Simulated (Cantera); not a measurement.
Premixed flame

A freely propagating, adiabatic, planar premixed flame of 9.41 % CH4, 19.0 % O2, 71.6 % N2, equivalence ratio 0.99, unburnt at 650 K and 0.300 bar; mixture-averaged transport, grid criteria slope 0.08 and curve 0.16, no radiation.

Detailed kinetics in Cantera: GRI-Mech 3.0 (53 species, 325 reactions). Burning velocities carry a grid error of a few per cent, more on coarse grids.

```csv
z (mm),T (K),u (m/s),x CH4,x O2,x NO2,x CH2O,x H2O2,x NO
-2.71,650,1.95,0.0940,0.190,<1e-8,1.02e-7,<1e-8,<1e-8
-1.81,651,1.96,0.0937,0.190,<1e-8,2.00e-6,7.27e-8,<1e-8
-1.36,655,1.97,0.0932,0.189,<1e-8,1.11e-5,3.40e-7,<1e-8
-0.904,690,2.09,0.0903,0.186,<1e-8,7.68e-5,1.44e-6,6.89e-8
-0.452,996,3.07,0.0685,0.161,<1e-8,0.000566,3.39e-6,9.49e-7
-0.226,1378,4.30,0.0388,0.123,<1e-8,0.00111,3.69e-6,2.74e-6
0,1753,5.53,0.0105,0.0755,<1e-8,0.000858,1.04e-6,6.54e-6
0.226,1915,6.06,0.00109,0.0455,<1e-8,0.000190,2.25e-7,1.17e-5
0.452,1951,6.16,6.03e-5,0.0337,<1e-8,1.35e-5,1.20e-7,1.53e-5
0.904,1977,6.22,1.65e-7,0.0275,<1e-8,3.96e-8,1.11e-7,1.87e-5
1.81,2009,6.29,<1e-8,0.0250,<1e-8,<1e-8,9.87e-8,2.25e-5
3.61,2055,6.41,<1e-8,0.0235,<1e-8,<1e-8,8.37e-8,2.98e-5
7.23,2117,6.58,<1e-8,0.0216,<1e-8,<1e-8,6.80e-8,4.51e-5
```
x: mole fraction of selected species; z is measured from the peak of heat release.

The laminar burning velocity is 195 cm/s. The thermal thickness comes out as 0.904 mm. The peak x(CH2O) comes out as 0.00116, the peak x(H2O2) comes out as 4.01e-6 and the grid points comes out as 155.
